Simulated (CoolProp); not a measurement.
A simple Rankine cycle with R1234ze(Z): condensing at 320.15 K, boiler at 2.58 MPa, turbine inlet 439 K, turbine efficiency 0.8, pump efficiency 0.6, no recuperator. Each further row changes one setting.

The numbers come from the reference Helmholtz-energy equation of state, Akasaka 2019 in CoolProp.

| case | thermal efficiency (%) | net work (kJ/kg) | heat in (kJ/kg) | turbine exit temperature (K) | volume ratio over the turbine |
|---|---|---|---|---|---|
| as stated | (withheld) | 35.5 | 279 | (withheld) | 8.02 |
| condensing temperature 312.15 K | 13.9 | 40.2 | 290 | 366.6 | (withheld) |
| boiler pressure 1.81 MPa | 11.0 | (withheld) | 293 | 389.1 | 5.22 |
| turbine efficiency 0.7 | 11.0 | 30.7 | 279 | 377.5 | 8.15 |

**Question.** Fill in the missing entries.

**Answer.** 
- as stated, thermal efficiency (%): 12.7
- as stated, turbine exit temperature (K): 372.8
- condensing temperature 312.15 K, volume ratio over the turbine: 10.2
- boiler pressure 1.81 MPa, net work (kJ/kg): 32.2
